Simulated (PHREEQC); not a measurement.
Model water analysis in mg/L, 25 °C, pH 6.27, pe 1.1: Na 0.476; K 0.15; Ca 0.0533; Mg 0.304; Cl 0.621; S(6) as SO4 1.47; Alkalinity as HCO3 0.341; F 0.000623; Si as SiO2 0.0326.

Valence states are taken as typed.

Computed with PHREEQC (ion-association model, phreeqc.dat).

### Question
Give the saturation index SI = log(IAP/K) of Quartz (SiO2), Chalcedony (SiO2), SiO2(a) (SiO2), before anything precipitates. Which could form?

### Answer
Quartz -2.29; Chalcedony -2.71; SiO2(a) -3.55. All of them are undersaturated. (pH 6.27.)

SiF6-2 is the database's only silicon fluoride.
